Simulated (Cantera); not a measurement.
Charge: 1 mol TiCl4, a varied amount of NH3, held at 1100 °C and 23.0 Pa.

Equilibrium computed with Cantera from the NASA thermochemical tables; the gas is ideal and each condensed phase is pure. Candidate condensed phases: NH4Cl, Ti, TiCl2, TiCl3, TiCl4, TiN; 17 gas species. TiN: taken at fixed stoichiometry. Equilibrium is a limit: real reactors are often held back by kinetics, nucleation or transport.

Problem. What share of the Ti ends up in condensed phases as a function of n(NH3) (mol), at 0.71, 0.94, 1.3, 1.7, 2.2, 3, 4, 5.3, 7, 9.4, 12, 17, 22?

Solution. 
| n(NH3) (mol) | Ti condensed (%) | as |
|---|---|---|
| 0.71 | 20.8 | TiN(s) |
| 0.94 | 31.6 | TiN(s) |
| 1.3 | 46.0 | TiN(s) |
| 1.7 | 58.8 | TiN(s) |
| 2.2 | 70.9 | TiN(s) |
| 3 | 83.1 | TiN(s) |
| 4 | 90.8 | TiN(s) |
| 5.3 | 95.1 | TiN(s) |
| 7 | 97.4 | TiN(s) |
| 9.4 | 98.7 | TiN(s) |
| 12 | 99.2 | TiN(s) |
| 17 | 99.6 | TiN(s) |
| 22 | 99.8 | TiN(s) |
